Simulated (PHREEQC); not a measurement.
Part of a PHREEQC output (ion-association model, phreeqc.dat) (species under 1e-09 mol/kgw left out):

```
Initial solution 1.

-----------------------------Solution composition------------------------------

	Elements           Molality       Moles

	P                 3.100e-01   3.100e-01

----------------------------Description of solution----------------------------

                                       pH  =   1.368      Charge balance
                                       pe  =   4.000
    Specific Conductance (µS/cm,  25°C)  = 16676
                        Density (g/cm³)  =   1.01319
                               Volume (L)  =   1.01696
                        Activity of water  =   0.994
                 Ionic strength (mol/kgw)  =   5.024e-02
                       Mass of water (kg)  =   1.000e+00
                 Total alkalinity (eq/kg)  =  -3.100e-01
                       Temperature (°C)  =  25.00
                  Electrical balance (eq)  =   1.813e-14
 Percent error, 100*(Cat-|An|)/(Cat+|An|)  =   0.00
                               Iterations  =  12
                                  Total H  = 1.119424e+02
                                  Total O  = 5.674622e+01

----------------------------Distribution of species----------------------------

                                               Log       Log       Log    mole V
   Species          Molality    Activity  Molality  Activity     Gamma  cm³/mol

   H+              5.024e-02   4.289e-02    -1.299    -1.368    -0.069      0.00
   H2O             5.551e+01   9.939e-01     1.744    -0.003     0.000     18.07
P             3.100e-01
   H3PO4           2.598e-01   2.628e-01    -0.585    -0.580     0.005     47.41
   H2PO4-          5.024e-02   4.162e-02    -1.299    -1.381    -0.082     33.45
   HPO4-2          1.301e-07   6.025e-08    -6.886    -7.220    -0.334      7.44

------------------------------Saturation indices-------------------------------

  Phase               SI** log IAP   log K(298 K,   1 atm)

  H2(g)           -10.78    -13.89   -3.10  H2
  H2O(g)           -1.51     -0.00    1.50  H2O
  O2(g)           -61.72    -64.61   -2.89  O2

**For a gas, SI = log10(fugacity). Fugacity = pressure * phi / 1 atm.
  For ideal gases, phi = 1.
```

Task: What share of the P does its main species hold, and what mean charge does dissolved P carry?

Result: H3PO4 holds 84 % of the P; over all its species the charge per P is -0.16.

This is a speciation only: nothing precipitates in the calculation. Rows of some solids may be left out of the saturation table. The pe isn't typed and stays at its default of 4, so the indices of metals, sulfur and redox gases mean little.
